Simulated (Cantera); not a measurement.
**Ignition delay**

Mixture: 10.6 % C2H4, 18.7 % O2, 70.6 % N2, equivalence ratio 1.7, at 3.20 bar, adiabatic and at constant volume. Ignition delay is the time to a rise of 400 K.

Detailed kinetics in Cantera: GRI-Mech 3.0 (53 species, 325 reactions). GRI-Mech 3.0 was tuned for natural gas; its chemistry of ethylene as a main component is partial and can be far from experiment. Where the delays flatten at high temperature, the 400 K rule measures the pace of heat release, not the induction time.

```tsv
T0 (K)	delay (ms)
1225	0.382
1300	0.0741
1375	0.0254
1450	0.0135
1525	0.00869
1600	0.00620
1675	0.00470
1750	0.00371
1825	0.00301
```

- apparent activation energy between 1675 and 1825 K = 75 kJ/mol
